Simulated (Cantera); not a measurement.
Feed: 1 mol Fe2O3, a varied amount of H2O, equilibrated at 13.3 mbar.

Equilibrium computed with Cantera from the NASA thermochemical tables; the gas is ideal and each condensed phase is pure. Candidate condensed phases: Fe, FeO, Fe(OH)2, Fe(OH)3, Fe2O3, Fe3O4, H2O; 12 gas species. Mutual solubility and eutectic melting of coexisting phases are not modelled. Kinetics and transport are ignored.

Stable condensed phases, one row left out:

```
T in °C \ n(H2O) in mol
         0.056 0.067 0.081 0.098  0.12  0.14  0.17  0.21  0.25   0.3  0.37  0.44  0.53
   1152      A     A     A     A     A     A     A     A     A     A     A     A     A
   1127      A     A     A     A     A     A     A     A     A     A     A     A     A
   1102      A     A     A     A     A     A     A     A     A     A     A     A     A
   1077      A     A     A     A     A     A     A     A     A     A     A     A     A
   1052      A     A     A     A     A     A     A     A     A     A     A     A     A
   1027      A     A     A     A     A     A     A     A     A     A     A     A     A
   1002      A     A     A     A     A     A     A     A     A     A     A     A     A
    977      B     B     A     A     A     A     A     A     A     A     A     A     A
    952      B     B     B     B     B     B     B     B     A     A     A     A     A
    902      B     B     B     B     B     B     B     B     B     B     B     B     B
    877      B     B     B     B     B     B     B     B     B     B     B     B     B
    852      B     B     B     B     B     B     B     B     B     B     B     B     B
    827      B     B     B     B     B     B     B     B     B     B     B     B     B
```

A: Fe2O3 + Fe3O4; B: Fe2O3.

Q: Give the row for 927 °C.

A: 0.056: Fe2O3; 0.067: Fe2O3; 0.081: Fe2O3; 0.098: Fe2O3; 0.12: Fe2O3; 0.14: Fe2O3; 0.17: Fe2O3; 0.21: Fe2O3; 0.25: Fe2O3; 0.3: Fe2O3; 0.37: Fe2O3; 0.44: Fe2O3; 0.53: Fe2O3.
